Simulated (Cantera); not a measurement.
Cantera with NASA thermochemical tables; ideal gases at 1 bar, condensed phases pure. Values are per mole of reaction as written; species without (g) are pure solids or liquids, kept so even where they would boil at 1 bar.

### Question
Between 2275 and 2650 K, where is each reaction favourable under standard conditions?
- 2 H(g) + ZrO₂(g) → H₂O₂(g) + Zr

### Answer
- 2 H(g) + ZrO₂(g) → H₂O₂(g) + Zr: ΔG° is 262 kJ at 2275 K and 349 kJ at 2650 K; it stays positive (K < 1). ΔH° is -258 kJ and ΔS° -229 J/K at 2650 K.
